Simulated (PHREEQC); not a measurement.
PHREEQC input (ion-association model, phreeqc.dat):

```
SOLUTION 1
  temp 30
  units mmol/kgw
  pH 7 charge
  Cl 2
  Mg 2.1
  S(6) 1.185
  Na 0.17
END
```

Output:

```
Initial solution 1.

-----------------------------Solution composition------------------------------

	Elements           Molality       Moles

	Cl                2.000e-03   2.000e-03
	Mg                2.100e-03   2.100e-03
	Na                1.700e-04   1.700e-04
	S(6)              1.185e-03   1.185e-03

----------------------------Description of solution----------------------------

                                       pH  =   6.840      Charge balance
                                       pe  =   4.000
    Specific Conductance (µS/cm,  30°C)  = 515
                        Density (g/cm³)  =   0.99587
                               Volume (L)  =   1.00439
                        Activity of water  =   1.000
                 Ionic strength (mol/kgw)  =   6.702e-03
                       Mass of water (kg)  =   1.000e+00
                 Total alkalinity (eq/kg)  =   4.557e-19
                       Temperature (°C)  =  30.00
                  Electrical balance (eq)  =   1.236e-15
 Percent error, 100*(Cat-|An|)/(Cat+|An|)  =   0.00
                               Iterations  =   4
                                  Total H  = 1.110124e+02
                                  Total O  = 5.551096e+01

----------------------------Distribution of species----------------------------

                                               Log       Log       Log    mole V
   Species          Molality    Activity  Molality  Activity     Gamma  cm³/mol

   H+              1.562e-07   1.445e-07    -6.806    -6.840    -0.034      0.00
   OH-             1.110e-07   1.016e-07    -6.955    -6.993    -0.038     -3.89
   H2O             5.551e+01   9.999e-01     1.744    -0.000     0.000     18.09
Cl            2.000e-03
   Cl-             2.000e-03   1.831e-03    -2.699    -2.737    -0.038     18.24
H(0)          2.810e-25
   H2              1.405e-25   1.407e-25   -24.852   -24.852     0.001     28.60
Mg            2.100e-03
   Mg+2            1.862e-03   1.332e-03    -2.730    -2.875    -0.145    -21.84
   MgSO4           2.379e-04   2.382e-04    -3.624    -3.623     0.001      6.01
   MgOH+           5.669e-08   5.220e-08    -7.247    -7.282    -0.036     (0)
Na            1.700e-04
   Na+             1.694e-04   1.554e-04    -3.771    -3.808    -0.037     -1.16
   NaSO4-          5.878e-07   5.401e-07    -6.231    -6.268    -0.037     13.99
   NaOH            1.577e-21   1.579e-21   -20.802   -20.802     0.001     (0)
O(0)          0.000e+00
   O2              0.000e+00   0.000e+00   -41.090   -41.090     0.001     30.77
S(6)          1.185e-03
   SO4-2           9.465e-04   6.720e-04    -3.024    -3.173    -0.149     15.26
   MgSO4           2.379e-04   2.382e-04    -3.624    -3.623     0.001      6.01
   NaSO4-          5.878e-07   5.401e-07    -6.231    -6.268    -0.037     13.99
   HSO4-           1.151e-08   1.055e-08    -7.939    -7.977    -0.038     40.63

------------------------------Saturation indices-------------------------------

  Phase               SI** log IAP   log K(303 K,   1 atm)

  H2(g)           -21.74    -24.85   -3.11  H2
  H2O(g)           -1.38     -0.00    1.38  H2O
  Halite           -8.12     -6.55    1.57  NaCl
  O2(g)           -38.16    -41.09   -2.93  O2

**For a gas, SI = log10(fugacity). Fugacity = pressure * phi / 1 atm.
  For ideal gases, phi = 1.
```

This is a speciation only: nothing precipitates in the calculation. Rows of some solids may be left out of the saturation table. The pe isn't typed and stays at its default of 4, so the indices of metals, sulfur and redox gases mean little.
